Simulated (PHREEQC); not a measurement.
0.17 g of hydrous ferric oxide (600 m²/g; 0.2 weak and 0.005 strong sites per Fe, Dzombak-Morel constants, diffuse double layer) in 1 kg of water with 0.005 mol/kgw of an inert sodium salt and 2.1e-06 mol/kgw PbCl2 and 0.00058 mol/kgw NaAsO2, at 25 °C; the pH is set by adding NaOH or the inert anion's acid. The system is closed to oxygen. No CO2 enters from the air. No solid was allowed to form.

Base run: PHREEQC, ion-association model, wateq4f.dat. Each further column changes one thing. The table gives As sorbed (%).

```csv
pH,base,no electrostatic term (-no_edl),background salt from 0.005 to 0.0005 mol/kgw,oxide from 0.17 to 0.85 g/kgw
4,55.8,4.5,59.4,99.2
4.75,59.8,17.3,61.9,99.5
5.12,61.1,27.7,62.7,99.6
5.88,62.9,48.8,63.7,99.6
6.25,63.4,55.8,63.9,99.6
7,64.0,62.5,64.2,99.6
7.75,64.2,64.1,64.2,99.6
8.12,64.1,64.1,64.1,99.6
8.88,63.2,62.5,63.3,99.4
9.25,61.9,58.8,62.2,99.1
10,54.7,31.7,55.8,96.8
```
